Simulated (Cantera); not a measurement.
Cantera run, input and output.

```python
import numpy as np
import cantera as ct

gas = ct.Solution("gri30.yaml")
gas.TPX = 1050, 180000, {'C2H4': 1, 'O2': 2.31, 'N2': 23.1}
reactor = ct.IdealGasReactor(gas, energy="on", clone=False)
net = ct.ReactorNet([reactor])
net.rtol, net.atol = 1e-08, 1e-16
show = ['C2H4', 'O2', 'N2O', 'H2', 'C2H2', 'C2H']
times = np.geomspace(8e-06, 0.7, 11)

steps = ct.SolutionArray(gas, extra=["t"])
rows = []
print(f"{'t/s':>10s}{'T/K':>9s}{'P/Pa':>11s}" + "".join(f"{s:>11s}" for s in show))
for t in times:
    while net.time < t:
        t_next = net.step()
        steps.append(gas.state, t=t_next)
    rows.append([np.interp(t, steps.t, y) for y in (steps.T, steps.P, *steps(*show).X.T)])
    print(f"{t:10.3e}{rows[-1][0]:9.1f}{rows[-1][1]:11.4g}" + "".join(f"{x:11.3e}" for x in rows[-1][2:]))
rate = np.gradient(steps.T, steps.t)
print("integrator steps:", len(steps.t))
if steps.T.max() > steps.T[0] + 200:
    print(f"time of steepest temperature rise: {steps.t[rate.argmax()]:.4e} s")
gas.TPX = 1050, 180000, {'C2H4': 1, 'O2': 2.31, 'N2': 23.1}
gas.equilibrate("UV")
print(f"equilibrium (UV): T = {gas.T:.1f} K  " + "  ".join(f"{s} {gas[s].X[0]:.3e}" for s in show))
```

It prints:

```
       t/s      T/K       P/Pa       C2H4         O2        N2O         H2       C2H2        C2H
 8.000e-06   1050.0    1.8e+05  3.786e-02  8.747e-02  7.708e-19  3.033e-11  3.033e-11  1.880e-28
 2.496e-05   1050.0    1.8e+05  3.786e-02  8.747e-02  2.406e-18  9.464e-11  9.464e-11  8.360e-28
 7.789e-05   1050.0    1.8e+05  3.786e-02  8.747e-02  7.510e-18  2.953e-10  2.953e-10  2.910e-27
 2.430e-04   1050.0    1.8e+05  3.786e-02  8.747e-02  2.347e-17  9.215e-10  9.215e-10  1.148e-26
 7.584e-04   1050.0    1.8e+05  3.786e-02  8.747e-02  7.369e-17  2.875e-09  2.875e-09  5.474e-26
 2.366e-03   1050.0    1.8e+05  3.786e-02  8.747e-02  2.363e-16  8.972e-09  8.972e-09  2.878e-25
 7.384e-03   1050.0    1.8e+05  3.786e-02  8.747e-02  8.362e-16  2.800e-08  2.800e-08  1.859e-24
 2.304e-02   1050.0    1.8e+05  3.786e-02  8.747e-02  5.129e-15  8.739e-08  8.736e-08  3.723e-23
 7.189e-02   1050.0    1.8e+05  3.786e-02  8.747e-02  1.105e-12  2.859e-07  2.748e-07  5.568e-20
 2.243e-01   2275.6  4.005e+05  7.114e-21  2.035e-05  1.767e-08  1.226e-02  8.339e-17  1.366e-19
 7.000e-01   2275.5  4.005e+05  7.116e-21  2.035e-05  1.769e-08  1.227e-02  8.341e-17  1.366e-19
integrator steps: 2122
time of steepest temperature rise: 8.8410e-02 s
equilibrium (UV): T = 2275.5 K  C2H4 7.684e-21  O2 2.035e-05  N2O 1.769e-08  H2 1.227e-02  C2H2 9.003e-17  C2H 1.475e-19
```

Detailed kinetics in Cantera: GRI-Mech 3.0 (53 species, 325 reactions). GRI-Mech 3.0 was tuned for natural gas; its chemistry of ethylene as a main component is partial and can be far from experiment.
